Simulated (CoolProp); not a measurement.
The fluid at 411.27 K and 0.282 MPa expands adiabatically to 0.0196 MPa with isentropic efficiency 0.85. The same conditions are run with several fluids, on thermodynamics alone (safety and materials aside).

Computed with CoolProp (reference Helmholtz-energy equation of state of each fluid (R1234ze(E): Thol 2016; methane: Setzmann 1991; R11: Jacobsen 1992; n-perfluorohexane: Gao 2022; CF4 (R14): Platzer 1990)). The equations of Platzer and Polt are older, rougher fits.

Task: Rank R1234ze(E), methane, R11, n-perfluorohexane, CF4 (R14) by work (kJ/kg), highest first.

Result: methane (365), CF4 (R14) (75.2), R1234ze(E) (61.1), R11 (48.8), n-perfluorohexane (21.4)

```tsv
fluid	final temperature (K)	final density (kg/m³)
R1234ze(E)	348.0	0.775
methane	254.0	0.149
R11	329.1	0.988
n-perfluorohexane	385.9	2.08
CF4 (R14)	314.1	0.661
```
